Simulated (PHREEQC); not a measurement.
Make-up at 25 °C and 50 atm: 0.012 mol/kgw TMAH, 0.00029 mol/kgw NaF and 0.00013 mol/kgw CO2. Closed to the air; pH follows from the charge balance.

Computed with PHREEQC (ion-association model, phreeqc.dat).

Each row changes one thing in this solution. Precipitation was switched off in this run.

```csv
case,pH,ionic strength (mol/kgw),HCO3- (mol/kgw)
as made,11.99,0.0124,1.87e-6
TMAH from 0.012 to 0.018 mol/kgw,12.16,0.0184,1.20e-6
diluted 100-fold with water,?,?,8.28e-7
TMAH left out,5.20,0.000296,9.11e-6
0.00016 mol/kgw NaH2PO4 added,11.99,0.0129,?
diluted 5-fold with water,11.32,?,?
```

### Question
Fill in the missing entries.

### Answer

- diluted 100-fold with water, pH: 10.04
- diluted 100-fold with water, ionic strength (mol/kgw): 0.000123
- 0.00016 mol/kgw NaH2PO4 added, HCO3- (mol/kgw): 1.90e-6
- diluted 5-fold with water, ionic strength (mol/kgw): 0.00248
- diluted 5-fold with water, HCO3- (mol/kgw): 1.95e-6

Under pressure, the constants of complexes without a molar volume in the database are unreliable. (CH3)4N+ isn't in the database: it is added as a free cation with an ion size of 4 Å.
